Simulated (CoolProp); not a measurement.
A single-stage vapour-compression cycle with the fluid: evaporating at 281.15 K (dew point), condensing at 315.15 K (bubble point), superheat 8 K, subcooling 2 K, compressor efficiency 0.8, no pressure losses. The same conditions are run with several fluids, on thermodynamics alone (safety and materials aside).

Values from CoolProp's reference Helmholtz-energy equation of state of each fluid (R152A: Outcalt 1996; R1234ze(Z): Akasaka 2019; propane: Lemmon 2009; R125: Lemmon 2005; R21: Platzer 1990; R115: Lemmon 2016). The equations of Platzer and Polt are older, rougher fits.

Rank R152A, R1234ze(Z), propane, R125, R21, R115 by cooling COP, highest first.

R21 (5.97), R1234ze(Z) (5.91), R152A (5.73), propane (5.49), R115 (5.09), R125 (4.88)

| fluid | pressure ratio | discharge temperature (K) | refrigerating effect (kJ/kg) | volumetric capacity (kJ/m³) |
|---|---|---|---|---|
| R152A | 2.75 | 339.5 | 250 | 2630 |
| R1234ze(Z) | 3.26 | 330.7 | 182 | 854 |
| propane | 2.38 | 330.9 | 291 | 3630 |
| R125 | 2.46 | 327.4 | 89.6 | 4590 |
| R21 | 3.20 | 350.7 | 211 | 914 |
| R115 | 2.45 | 321.0 | 75.1 | 3120 |
